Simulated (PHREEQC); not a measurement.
Part of a PHREEQC output (ion-association model, phreeqc.dat) (species under 1e-09 mol/kgw left out):

```
Initial solution 1.

-----------------------------Solution composition------------------------------

	Elements           Molality       Moles

	B                 1.100e-03   1.100e-03
	Cu(2)             5.500e-04   5.500e-04
	F                 4.400e-03   4.400e-03

----------------------------Description of solution----------------------------

                                       pH  =   3.106      Charge balance
                                       pe  =   4.000
    Specific Conductance (µS/cm,  20°C)  = 367
                        Density (g/cm³)  =   1.00287
                               Volume (L)  =   0.99731
                        Activity of water  =   1.000
                 Ionic strength (mol/kgw)  =   2.453e-03
                       Mass of water (kg)  =   1.000e+00
                 Total alkalinity (eq/kg)  =  -3.300e-03
                       Temperature (°C)  =  20.00
                           Pressure (atm)  = 100.00
                  Electrical balance (eq)  =   2.590e-17
 Percent error, 100*(Cat-|An|)/(Cat+|An|)  =   0.00
                               Iterations  =   9
                                  Total H  = 1.110170e+02
                                  Total O  = 5.550850e+01

----------------------------Distribution of species----------------------------

                                               Log       Log       Log    mole V
   Species          Molality    Activity  Molality  Activity     Gamma  cm³/mol

   H+              8.237e-04   7.835e-04    -3.084    -3.106    -0.022      0.00
   H2O             5.551e+01   9.999e-01     1.744    -0.000     0.000     17.97
B             1.100e-03
   H3BO3           7.044e-04   7.048e-04    -3.152    -3.152     0.000     38.57
   BF4-            2.775e-04   2.629e-04    -3.557    -3.580    -0.023     (0)
   BF3OH-          6.530e-05   6.188e-05    -4.185    -4.208    -0.023     (0)
   BF2(OH)2-       5.237e-05   4.962e-05    -4.281    -4.304    -0.023     (0)
   BF(OH)3-        4.685e-07   4.440e-07    -6.329    -6.353    -0.023     (0)
Cu(2)         5.500e-04
   Cu+2            5.397e-04   4.378e-04    -3.268    -3.359    -0.091    -25.58
   CuF+            1.028e-05   9.745e-06    -4.988    -5.011    -0.023     (0)
   CuOH+           5.715e-09   5.415e-09    -8.243    -8.266    -0.023     (0)
F             4.400e-03
   F-              1.510e-03   1.430e-03    -2.821    -2.845    -0.024     -1.09
   HF              1.453e-03   1.454e-03    -2.838    -2.837     0.000     12.47
   BF4-            2.775e-04   2.629e-04    -3.557    -3.580    -0.023     (0)
   BF3OH-          6.530e-05   6.188e-05    -4.185    -4.208    -0.023     (0)
   BF2(OH)2-       5.237e-05   4.962e-05    -4.281    -4.304    -0.023     (0)
   CuF+            1.028e-05   9.745e-06    -4.988    -5.011    -0.023     (0)
   HF2-            7.734e-06   7.328e-06    -5.112    -5.135    -0.023     21.87
   BF(OH)3-        4.685e-07   4.440e-07    -6.329    -6.353    -0.023     (0)

------------------------------Saturation indices-------------------------------

  Phase               SI** log IAP   log K(293 K, 100 atm)

  H2(g)           -14.25    -17.39   -3.14  H2
  H2O(g)           -1.60     -0.00    1.60  H2O
  O2(g)           -56.42    -59.33   -2.91  O2

**For a gas, SI = log10(fugacity). Fugacity = pressure * phi / 1 atm.
  For ideal gases, phi = 1.
```

What share of the B does its main species hold, and what mean charge does dissolved B carry?

H3BO3 holds 64 % of the B; over all its species the charge per B is -0.36.

No solid was allowed to form. Complexes and solids missing from the database can't appear. Under pressure, the constants of complexes without a molar volume in the database are unreliable. Real BF4- forms and hydrolyses slowly; the run takes it at equilibrium. Rows of some solids may be left out of the saturation table. The pe isn't typed and stays at its default of 4, so the indices of metals, sulfur and redox gases mean little. The printed conductance leaves out ions that have no diffusion coefficient in the database. Solids without a molar volume get a wrong pressure term in the table.
